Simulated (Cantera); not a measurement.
## Thermodynamics of carbon deposition, reforming and gasification, feed CH3OH + NH3

Input: 1 mol CH3OH, 0.013 mol NH3, equilibrated at 133 Pa.

These are equilibrium values from Cantera (NASA tables, ideal gas, pure condensed phases), not measurements of a reactor. Candidate condensed phases: C, C6H6, C7H8, C8H18, H2O; 136 gas species. Rates play no part.

| T (K) | log p H | log p H2 | log p CO | log p N2 |
|---|---|---|---|---|
| 1198 | -8.25 | -3.05 | -3.36 | -5.54 |
| 1398 | -6.85 | -3.05 | -3.36 | -5.54 |
| 1598 | -5.80 | -3.05 | -3.36 | -5.54 |
| 1798 | -4.98 | -3.05 | -3.36 | -5.55 |
| 1998 | -4.33 | -3.07 | -3.36 | -5.55 |
| 2198 | -3.81 | -3.12 | -3.38 | -5.57 |
| 2398 | -3.42 | -3.24 | -3.42 | -5.61 |
| 2598 | -3.17 | -3.49 | -3.48 | -5.67 |
| 2798 | -3.04 | -3.90 | -3.54 | -5.73 |
log p: log10 of the partial pressure in bar; nothing condenses.

From 1198 K to 2798 K nothing is condensed. The main C-bearing gas is CO throughout.
